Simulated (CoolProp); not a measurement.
A single-stage vapour-compression cycle with CHF3 (R23): evaporating at 195.15 K (dew point), condensing at 252.15 K (bubble point), superheat 0 K, subcooling 8 K, compressor efficiency 0.85, no pressure losses. Each further row changes one setting.

The numbers come from the reference Helmholtz-energy equation of state, Penoncello 2003 in CoolProp.

| case | cooling COP | pressure ratio | discharge temperature (K) | refrigerating effect (kJ/kg) | volumetric capacity (kJ/m³) |
|---|---|---|---|---|---|
| as stated | 2.26 | 10.6 | 318.2 | 171 | 988 |
| evaporating temperature 200.15 K | 2.61 | 8.14 | 309.5 | 173 | 1290 |
| condensing temperature 247.15 K | 2.56 | 9.06 | 308.8 | 178 | 1030 |
| subcooling 13 K | 2.35 | 10.6 | 318.2 | 178 | 1030 |
| superheat 10 K | 2.22 | 10.6 | 331.7 | 178 | 967 |
| compressor efficiency 0.75 | 1.99 | 10.6 | 330.1 | 171 | 988 |
